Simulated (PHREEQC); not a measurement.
Part of a PHREEQC output (ion-association model, wateq4f.dat) (species under 1e-09 mol/kgw left out):

```
Initial solution 1.

-----------------------------Solution composition------------------------------

	Elements           Molality       Moles

	Br                2.600e-03   2.600e-03
	Cl                3.900e-04   3.900e-04
	Cu(2)             1.300e-02   1.300e-02
	Na                6.000e-02   6.000e-02
	S(6)              4.300e-02   4.300e-02

----------------------------Description of solution----------------------------

                                       pH  =   2.951      Charge balance
                                       pe  =   4.000
                        Activity of water  =   0.998
                 Ionic strength (mol/kgw)  =   1.107e-01
                       Mass of water (kg)  =   1.000e+00
                 Total alkalinity (eq/kg)  =  -2.990e-03
                       Temperature (°C)  =  25.00
                  Electrical balance (eq)  =  -2.442e-15
 Percent error, 100*(Cat-|An|)/(Cat+|An|)  =  -0.00
                               Iterations  =   9
                                  Total H  = 1.110154e+02
                                  Total O  = 5.567822e+01

----------------------------Distribution of species----------------------------

                                               Log       Log       Log    mole V
   Species          Molality    Activity  Molality  Activity     Gamma  cm³/mol

   H+              1.362e-03   1.118e-03    -2.866    -2.951    -0.086      0.00
   H2O             5.551e+01   9.981e-01     1.744    -0.001     0.000     18.07
Br            2.600e-03
   Br-             2.600e-03   2.016e-03    -2.585    -2.695    -0.110     (0)
Cl            3.900e-04
   Cl-             3.872e-04   2.930e-04    -3.412    -3.533    -0.121     (0)
   CuCl+           2.766e-06   2.107e-06    -5.558    -5.676    -0.118     (0)
Cu(2)         1.300e-02
   Cu+2            6.868e-03   2.672e-03    -2.163    -2.573    -0.410     (0)
   CuSO4           6.130e-03   6.288e-03    -2.213    -2.202     0.011     (0)
   CuCl+           2.766e-06   2.107e-06    -5.558    -5.676    -0.118     (0)
   CuOH+           3.130e-08   2.385e-08    -7.504    -7.623    -0.118     (0)
Na            6.000e-02
   Na+             5.675e-02   4.407e-02    -1.246    -1.356    -0.110     (0)
   NaSO4-          3.255e-03   2.546e-03    -2.487    -2.594    -0.107     (0)
S(6)          4.300e-02
   SO4-2           3.199e-02   1.152e-02    -1.495    -1.938    -0.443     (0)
   CuSO4           6.130e-03   6.288e-03    -2.213    -2.202     0.011     (0)
   NaSO4-          3.255e-03   2.546e-03    -2.487    -2.594    -0.107     (0)
   HSO4-           1.628e-03   1.253e-03    -2.788    -2.902    -0.114     (0)

------------------------------Saturation indices-------------------------------

  Phase               SI** log IAP   log K(298 K,   1 atm)

  Antlerite        -6.15      2.14    8.29  Cu3(OH)4SO4
  Atacamite        -7.17      0.17    7.34  Cu2(OH)3Cl
  Brochantite      -9.87      5.47   15.34  Cu4(OH)6SO4
  Chalcanthite     -1.88     -4.52   -2.64  CuSO4:5H2O
  Cu(OH)2          -5.31      3.33    8.64  Cu(OH)2
  CuOCuSO4        -12.71     -1.18   11.53  CuO:CuSO4
  CuSO4            -7.52     -4.51    3.01  CuSO4
  H2(g)           -13.90    -17.05   -3.15  H2
  H2O(g)           -1.51     -0.00    1.51  H2O
  Halite           -6.47     -4.89    1.58  NaCl
  Langite         -11.32      5.47   16.79  Cu4(OH)6SO4:H2O
  Melanothallite  -13.37     -9.64    3.73  CuCl2
  Mirabilite       -3.54     -4.66   -1.11  Na2SO4:10H2O
  O2(g)           -55.38    -58.28   -2.89  O2
  Tenorite         -4.29      3.33    7.62  CuO
  Thenardite       -4.47     -4.65   -0.18  Na2SO4

**For a gas, SI = log10(fugacity). Fugacity = pressure * phi / 1 atm.
  For ideal gases, phi = 1.
```

Problem. What share of the S does its main species hold, and what mean charge does dissolved S carry?

Solution. SO4-2 holds 74 % of the S; over all its species the charge per S is -1.60.

Precipitation was switched off in this run. Rows of some solids may be left out of the saturation table. The pe isn't typed and stays at its default of 4, so the indices of metals, sulfur and redox gases mean little.
